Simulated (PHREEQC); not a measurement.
Part of a PHREEQC output (ion-association model, phreeqc.dat) (species under 1e-09 mol/kgw left out):

```
Initial solution 1.

-----------------------------Solution composition------------------------------

	Elements           Molality       Moles

	C(4)              6.846e-06   6.846e-06  Equilibrium with CO2(g)
	F                 2.070e-02   2.070e-02
	K                 1.900e-02   1.900e-02
	Si                1.200e-06   1.200e-06

----------------------------Description of solution----------------------------

                                       pH  =   4.475      Charge balance
                                       pe  =   4.000
    Specific Conductance (µS/cm,  58°C)  = 4106
                        Density (g/cm³)  =   0.98515
                               Volume (L)  =   1.01623
                        Activity of water  =   0.999
                 Ionic strength (mol/kgw)  =   1.904e-02
                       Mass of water (kg)  =   1.000e+00
                 Total alkalinity (eq/kg)  =  -1.700e-03
                       Total CO2 (mol/kg)  =   6.846e-06
                       Temperature (°C)  =  58.00
                  Electrical balance (eq)  =  -5.062e-18
 Percent error, 100*(Cat-|An|)/(Cat+|An|)  =  -0.00
                               Iterations  =  10
                                  Total H  = 1.110141e+02
                                  Total O  = 5.550623e+01

----------------------------Distribution of species----------------------------

                                               Log       Log       Log    mole V
   Species          Molality    Activity  Molality  Activity     Gamma  cm³/mol

   H+              3.784e-05   3.349e-05    -4.422    -4.475    -0.053      0.00
   OH-             2.997e-09   2.583e-09    -8.523    -8.588    -0.065     -3.75
   H2O             5.551e+01   9.993e-01     1.744    -0.000     0.000     18.31
C(4)          6.846e-06
   CO2             6.727e-06   6.757e-06    -5.172    -5.170     0.002     36.08
   HCO3-           1.192e-07   1.038e-07    -6.924    -6.984    -0.060     25.94
F             2.070e-02
   F-              1.891e-02   1.630e-02    -1.723    -1.788    -0.065     -1.59
   HF              1.531e-03   1.538e-03    -2.815    -2.813     0.002     13.52
   HF2-            1.271e-04   1.100e-04    -3.896    -3.959    -0.063     22.75
   SiF6-2          9.642e-07   5.500e-07    -6.016    -6.260    -0.244     43.50
K             1.900e-02
   K+              1.900e-02   1.639e-02    -1.721    -1.786    -0.064      9.82
Si            1.200e-06
   SiF6-2          9.642e-07   5.500e-07    -6.016    -6.260    -0.244     43.50
   H4SiO4          2.358e-07   2.369e-07    -6.627    -6.625     0.002     50.15

------------------------------Saturation indices-------------------------------

  Phase               SI** log IAP   log K(331 K,   1 atm)

  Chalcedony       -3.42     -6.62   -3.21  SiO2
  CO2(g)           -3.40     -5.17   -1.77  CO2	 Pressure   0.0 atm, phi 1.000
  H2(g)           -17.09    -20.23   -3.14  H2
  H2O(g)           -0.75     -0.00    0.75  H2O
  O2(g)           -39.28    -42.33   -3.06  O2
  Quartz           -3.08     -6.62   -3.54  SiO2
  SiO2(a)          -4.16     -6.62   -2.47  SiO2

**For a gas, SI = log10(fugacity). Fugacity = pressure * phi / 1 atm.
  For ideal gases, phi = 1.
```

Question: What share of the C does its main species hold, and what mean charge does dissolved C carry?

Answer: CO2 holds 98 % of the C; over all its species the charge per C is -0.02.

This is a speciation only: nothing precipitates in the calculation. Species that the database lacks are ignored. At this temperature some constants are extrapolated from 25 °C, and those without enthalpy data are left unchanged. SiF6-2 is the database's only silicon fluoride. Rows of some solids may be left out of the saturation table. The pe isn't typed and stays at its default of 4, so the indices of metals, sulfur and redox gases mean little. Solids whose constants lack an enthalpy keep their 25 °C log K in the table.
